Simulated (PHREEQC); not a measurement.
PHREEQC input (ion-association model, wateq4f.dat):

```
SOLUTION 1
  temp 25
  units mol/kgw
  pH 7 charge
  Cl 0.0024
  S(6) 0.3
  Zn 0.3
END
```

Output (species under 1e-12 mol/kgw left out):

```
Initial solution 1.

-----------------------------Solution composition------------------------------

	Elements           Molality       Moles

	Cl                2.400e-03   2.400e-03
	S(6)              3.000e-01   3.000e-01
	Zn                3.000e-01   3.000e-01

----------------------------Description of solution----------------------------

                                       pH  =   3.183      Charge balance
                                       pe  =   4.000
                        Activity of water  =   0.993
                 Ionic strength (mol/kgw)  =   5.441e-01
                       Mass of water (kg)  =   1.000e+00
                 Total alkalinity (eq/kg)  =  -2.400e-03
                       Temperature (°C)  =  25.00
                  Electrical balance (eq)  =  -5.136e-09
 Percent error, 100*(Cat-|An|)/(Cat+|An|)  =  -0.00
                               Iterations  =  11
                                  Total H  = 1.110148e+02
                                  Total O  = 5.670622e+01

----------------------------Distribution of species----------------------------

                                               Log       Log       Log    mole V
   Species          Molality    Activity  Molality  Activity     Gamma  cm³/mol

   H+              8.623e-04   6.567e-04    -3.064    -3.183    -0.118      0.00
   OH-             2.420e-11   1.514e-11   -10.616   -10.820    -0.204     (0)
   H2O             5.551e+01   9.935e-01     1.744    -0.003     0.000     18.07
Cl            2.400e-03
   Cl-             2.205e-03   1.406e-03    -2.657    -2.852    -0.195     (0)
   ZnCl+           1.948e-04   1.255e-04    -3.710    -3.901    -0.191     (0)
   ZnCl2           1.630e-07   1.847e-07    -6.788    -6.733     0.054     (0)
   ZnOHCl          2.060e-09   2.335e-09    -8.686    -8.632     0.054     (0)
   ZnCl3-          4.524e-10   2.914e-10    -9.344    -9.535    -0.191     (0)
S(6)          3.000e-01
   ZnSO4           1.091e-01   1.237e-01    -0.962    -0.908     0.054     (0)
   SO4-2           8.016e-02   1.591e-02    -1.096    -1.798    -0.702     (0)
   Zn(SO4)2-2      5.459e-02   1.600e-02    -1.263    -1.796    -0.533     (0)
   HSO4-           1.538e-03   1.016e-03    -2.813    -2.993    -0.180     (0)
Zn            3.000e-01
   Zn+2            1.361e-01   3.316e-02    -0.866    -1.479    -0.613     (0)
   ZnSO4           1.091e-01   1.237e-01    -0.962    -0.908     0.054     (0)
   Zn(SO4)2-2      5.459e-02   1.600e-02    -1.263    -1.796    -0.533     (0)
   ZnCl+           1.948e-04   1.255e-04    -3.710    -3.901    -0.191     (0)
   ZnCl2           1.630e-07   1.847e-07    -6.788    -6.733     0.054     (0)
   ZnOH+           7.475e-08   5.500e-08    -7.126    -7.260    -0.133     (0)
   ZnOHCl          2.060e-09   2.335e-09    -8.686    -8.632     0.054     (0)
   ZnCl3-          4.524e-10   2.914e-10    -9.344    -9.535    -0.191     (0)

------------------------------Saturation indices-------------------------------

  Phase               SI** log IAP   log K(298 K,   1 atm)

  Bianchite        -1.53     -3.29   -1.76  ZnSO4:6H2O
  Goslarite        -1.34     -3.30   -1.96  ZnSO4:7H2O
  H2(g)           -14.37    -17.52   -3.15  H2
  H2O(g)           -1.51     -0.00    1.51  H2O
  O2(g)           -54.46    -57.36   -2.89  O2
  Zincite(c)       -6.26      4.88   11.14  ZnO
  Zincosite        -6.29     -3.28    3.01  ZnSO4
  Zn(OH)2-a        -7.57      4.88   12.45  Zn(OH)2
  Zn(OH)2-b        -6.87      4.88   11.75  Zn(OH)2
  Zn(OH)2-c        -7.32      4.88   12.20  Zn(OH)2
  Zn(OH)2-e        -6.62      4.88   11.50  Zn(OH)2
  Zn(OH)2-g        -6.83      4.88   11.71  Zn(OH)2
  Zn2(OH)2SO4      -5.90      1.60    7.50  Zn2(OH)2SO4
  Zn2(OH)3Cl      -11.47      3.73   15.20  Zn2(OH)3Cl
  Zn3O(SO4)2      -20.69     -1.67   19.02  ZnO:2ZnSO4
  Zn4(OH)6SO4     -17.04     11.36   28.40  Zn4(OH)6SO4
  Zn5(OH)8Cl2     -26.16     12.34   38.50  Zn5(OH)8Cl2
  ZnCl2           -14.21     -7.18    7.03  ZnCl2
  ZnMetal         -35.24     -9.48   25.76  Zn
  ZnO(a)           -6.43      4.88   11.31  ZnO
  ZnSO4:H2O        -2.71     -3.28   -0.57  ZnSO4:H2O

**For a gas, SI = log10(fugacity). Fugacity = pressure * phi / 1 atm.
  For ideal gases, phi = 1.
```

Precipitation was switched off in this run. Species that the database lacks are ignored. Rows of some solids may be left out of the saturation table. The pe isn't typed and stays at its default of 4, so the indices of metals, sulfur and redox gases mean little.
